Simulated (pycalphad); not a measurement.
An equivalent pycalphad script:

```python
from pycalphad import Database, equilibrium, calculate, variables as v
import numpy as np
db = Database('COST507.tdb')
comps = ['HF', 'B', 'VA']
phases = ['B2M', 'BCC_A2', 'BETA_RHOMBO_B', 'BM', 'HCP_A3', 'LIQUID']
eq = equilibrium(db, comps, phases, {v.X('B'): 0.14, v.T: np.arange(3400, 499, -50), v.P: 101325, v.N: 1}, output=['HM', 'SM'])
```

All values are pycalphad results on the COST 507 light-alloy database (1999) (1 atm), not direct measurements. These are 1990s assessments: newer ones move some temperatures and phases. Amounts are mole fractions of atoms. Kinetics are ignored, which matters at the lower temperatures.

Results at three of the temperatures:

```
T = 2500.00 K, P = 101325 Pa, N = 1 mol of atoms
G = -210674 J/mol, H = 89843 J/mol, S = 120.21 J/(mol K)  (SER reference)
chemical potentials (J/mol): Hf -205103, B -244893
phase             fraction      x(Hf)       x(B)
LIQUID              1.0000     0.8600     0.1400
```

```
T = 1700.00 K, P = 101325 Pa, N = 1 mol of atoms
G = -128257 J/mol, H = 20068 J/mol, S = 87.25 J/(mol K)  (SER reference)
chemical potentials (J/mol): Hf -117952, B -191558
phase             fraction      x(Hf)       x(B)
HCP_A3              0.7291     0.9938     0.0062
BM                  0.2709     0.5000     0.5000
```

```
T = 1250.00 K, P = 101325 Pa, N = 1 mol of atoms
G = -91302 J/mol, H = 4528 J/mol, S = 76.66 J/(mol K)  (SER reference)
chemical potentials (J/mol): Hf -77472, B -176256
phase             fraction      x(Hf)       x(B)
HCP_A3              0.7215     0.9989     0.0011
BM                  0.2785     0.5000     0.5000
```

Changes of the phase set, refined by bisection:

```
T (K)      phases above     phases below
------  ---------------  ---------------
2187.7           LIQUID  BCC_A2 + LIQUID
2153.7  BCC_A2 + LIQUID      BCC_A2 + BM
2063.8      BCC_A2 + BM      BM + HCP_A3
```

Database names, with the compositions (at.%) that they take in these runs: BM: Hf 50 B 50. BCC_A2 is bcc; HCP_A3 is hcp.
